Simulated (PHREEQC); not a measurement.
PHREEQC input (ion-association model, phreeqc.dat):

```
SOLUTION 1
  temp 20
  units mol/kgw
  pH 7 charge
  N(5) 0.062
  K 0.062
  Cl 0.02
  Mn(2) 0.01
END
```

Output (species under 1e-10 mol/kgw left out):

```
Initial solution 1.

-----------------------------Solution composition------------------------------

	Elements           Molality       Moles

	Cl                2.000e-02   2.000e-02
	K                 6.200e-02   6.200e-02
	Mn(2)             1.000e-02   1.000e-02
	N(5)              6.200e-02   6.200e-02

----------------------------Description of solution----------------------------

                                       pH  =   6.553      Charge balance
                                       pe  =   4.000
    Specific Conductance (µS/cm,  20°C)  = 8450
                        Density (g/cm³)  =   1.00316
                               Volume (L)  =   1.00435
                        Activity of water  =   0.997
                 Ionic strength (mol/kgw)  =   9.126e-02
                       Mass of water (kg)  =   1.000e+00
                 Total alkalinity (eq/kg)  =   4.785e-18
                       Temperature (°C)  =  20.00
                  Electrical balance (eq)  =   1.825e-14
 Percent error, 100*(Cat-|An|)/(Cat+|An|)  =   0.00
                               Iterations  =   4
                                  Total H  = 1.110124e+02
                                  Total O  = 5.569222e+01

----------------------------Distribution of species----------------------------

                                               Log       Log       Log    mole V
   Species          Molality    Activity  Molality  Activity     Gamma  cm³/mol

   H+              3.372e-07   2.799e-07    -6.472    -6.553    -0.081      0.00
   OH-             3.167e-08   2.439e-08    -7.499    -7.613    -0.113     -3.99
   H2O             5.551e+01   9.974e-01     1.744    -0.001     0.000     18.05
Cl            2.000e-02
   Cl-             1.968e-02   1.525e-02    -1.706    -1.817    -0.111     18.15
   MnCl+           3.137e-04   2.479e-04    -3.503    -3.606    -0.102     -4.29
   MnCl2           1.616e-06   1.650e-06    -5.792    -5.782     0.009     92.48
   MnCl3-          8.771e-09   6.931e-09    -8.057    -8.159    -0.102     43.99
K             6.200e-02
   K+              6.200e-02   4.789e-02    -1.208    -1.320    -0.112      9.05
Mn(2)         1.000e-02
   Mn+2            9.649e-03   3.991e-03    -2.016    -2.399    -0.383    -18.35
   MnCl+           3.137e-04   2.479e-04    -3.503    -3.606    -0.102     -4.29
   Mn(NO3)2        3.508e-05   3.583e-05    -4.455    -4.446     0.009     42.45
   MnCl2           1.616e-06   1.650e-06    -5.792    -5.782     0.009     92.48
   MnOH+           3.055e-07   2.415e-07    -6.515    -6.617    -0.102     (0)
   MnCl3-          8.771e-09   6.931e-09    -8.057    -8.159    -0.102     43.99
N(5)          6.200e-02
   NO3-            6.193e-02   4.722e-02    -1.208    -1.326    -0.118     29.23
   Mn(NO3)2        3.508e-05   3.583e-05    -4.455    -4.446     0.009     42.45

------------------------------Saturation indices-------------------------------

  Phase               SI** log IAP   log K(293 K,   1 atm)

  H2(g)           -21.15    -24.23   -3.09  H2
  H2O(g)           -1.63     -0.00    1.63  H2O
  Hausmannite      -9.07     53.22   62.29  Mn3O4
  Manganite        -4.08     21.26   25.34  MnOOH
  O2(g)           -42.70    -45.56   -2.85  O2
  Pyrochroite      -4.50     10.70   15.20  Mn(OH)2
  Pyrolusite      -10.38     31.81   42.19  MnO2:H2O
  Sylvite          -4.01     -3.14    0.87  KCl

**For a gas, SI = log10(fugacity). Fugacity = pressure * phi / 1 atm.
  For ideal gases, phi = 1.
```

No solid was allowed to form. Species that the database lacks are ignored. Rows of some solids may be left out of the saturation table. The pe isn't typed and stays at its default of 4, so the indices of metals, sulfur and redox gases mean little.
